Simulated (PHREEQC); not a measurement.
Part of a PHREEQC output (ion-association model, wateq4f.dat) (species under 1e-09 mol/kgw left out):

```
Initial solution 1.

-----------------------------Solution composition------------------------------

	Elements           Molality       Moles

	Na                9.300e-03   9.300e-03
	P                 3.100e-03   3.100e-03

----------------------------Description of solution----------------------------

                                       pH  =  11.366      Charge balance
                                       pe  =   4.000
                        Activity of water  =   1.000
                 Ionic strength (mol/kgw)  =   1.330e-02
                       Mass of water (kg)  =   1.000e+00
                 Total alkalinity (eq/kg)  =   6.200e-03
                       Temperature (°C)  =  25.00
                  Electrical balance (eq)  =   8.957e-13
 Percent error, 100*(Cat-|An|)/(Cat+|An|)  =   0.00
                               Iterations  =   9
                                  Total H  = 1.110177e+02
                                  Total O  = 5.552124e+01

----------------------------Distribution of species----------------------------

                                               Log       Log       Log    mole V
   Species          Molality    Activity  Molality  Activity     Gamma  cm³/mol

   OH-             2.621e-03   2.325e-03    -2.582    -2.634    -0.052     (0)
   H2O             5.551e+01   9.997e-01     1.744    -0.000     0.000     18.07
Na            9.300e-03
   Na+             9.270e-03   8.261e-03    -2.033    -2.083    -0.050     (0)
   NaHPO4-         2.961e-05   2.646e-05    -4.529    -4.577    -0.049     (0)
P             3.100e-03
   HPO4-2          2.591e-03   1.643e-03    -2.587    -2.784    -0.198     (0)
   PO4-3           4.795e-04   1.721e-04    -3.319    -3.764    -0.445     (0)
   NaHPO4-         2.961e-05   2.646e-05    -4.529    -4.577    -0.049     (0)
   H2PO4-          1.274e-07   1.139e-07    -6.895    -6.943    -0.049     (0)

------------------------------Saturation indices-------------------------------

  Phase               SI** log IAP   log K(298 K,   1 atm)

  H2(g)           -30.73    -33.88   -3.15  H2
  H2O(g)           -1.51     -0.00    1.51  H2O
  O2(g)           -21.72    -24.62   -2.89  O2

**For a gas, SI = log10(fugacity). Fugacity = pressure * phi / 1 atm.
  For ideal gases, phi = 1.
```

Task: What share of the P does its main species hold, and what mean charge does dissolved P carry?

Result: HPO4-2 holds 84 % of the P; over all its species the charge per P is -2.15.

No solid was allowed to form. H3PO4, which wateq4f.dat lacks, is added to it with the constant of phreeqc.dat. Rows of some solids may be left out of the saturation table. The pe isn't typed and stays at its default of 4, so the indices of metals, sulfur and redox gases mean little.
